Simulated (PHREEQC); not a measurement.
0.037 g of hydrous ferric oxide (600 m²/g; 0.2 weak and 0.005 strong sites per Fe, Dzombak-Morel constants, diffuse double layer) in 1 kg of water with 0.005 mol/kgw of an inert sodium salt and 4.8e-07 mol/kgw SrCl2, 5.3e-05 mol/kgw CuCl2 and 3e-06 mol/kgw NiCl2, at 25 °C; the pH is set by adding NaOH or the inert anion's acid. O2 is buffered at 0.21 atm. CO2 from the air is kept out. No solid was allowed to form.

Base run: PHREEQC, ion-association model, wateq4f.dat. Each further column changes one thing. The table gives Cu sorbed (%).

```tsv
pH	base	no electrostatic term (-no_edl)	background salt from 0.005 to 0.0005 mol/kgw	oxide from 0.037 to 0.18 g/kgw	8.5e-05 mol/kgw Na2SO4 added
4	0.4	0.7	0.3	1.7	0.6
4.75	3.6	6.8	3.0	16.0	5.1
5.5	18.8	48.9	16.2	59.8	30.8
5.88	35.6	79.1	31.6	84.4	54.2
6.62	63.6	98.3	59.0	98.7	79.4
7.38	69.6	99.2	66.1	99.6	76.9
8.12	65.8	97.3	64.1	99.6	66.7
8.5	63.2	93.5	62.0	99.6	63.4
9.25	60.5	63.8	60.4	99.5	60.5
10	58.8	11.7	59.7	99.4	58.8
```

In at least one series the solution becomes supersaturated in solids that the run did not let form, among them Tenorite, Ni(OH)2. The database's constant for dissolved Cu(OH)2 is higher than later reviews accept.
